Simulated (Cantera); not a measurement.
Source: NASA polynomial tables (part measured, part estimated), evaluated in Cantera. Values are per mole of reaction as written; species without (g) are pure solids or liquids, kept so even where they would boil at 1 bar. TiO: taken at fixed stoichiometry.

2 TiOCl₂(g) + 3 TiO ⇌ 2 TiCl₂ + Ti₃O₅

| T (K) | ΔH° (kJ) | ΔS° (J/K) | ΔG° (kJ) | log10 K |
|---|---|---|---|---|
| 448 | [?] | [?] | [?] | [?] |
| 473 | -750.8 | -394.7 | -564.1 | 62.30 |
| 498 | [?] | [?] | [?] | [?] |
| 523 | [?] | [?] | [?] | [?] |
| 548 | -748.1 | -389.4 | -534.7 | 50.97 |

Task: Fill in the missing entries.

Result: 
- 448, ΔH° (kJ): -765.0
- 448, ΔS° (J/K): -426.2
- 448, ΔG° (kJ): -574.1
- 448, log10 K: 66.93
- 498, ΔH° (kJ): -749.9
- 498, ΔS° (J/K): -392.8
- 498, ΔG° (kJ): -554.3
- 498, log10 K: 58.14
- 523, ΔH° (kJ): -749.0
- 523, ΔS° (J/K): -391.1
- 523, ΔG° (kJ): -544.5
- 523, log10 K: 54.38
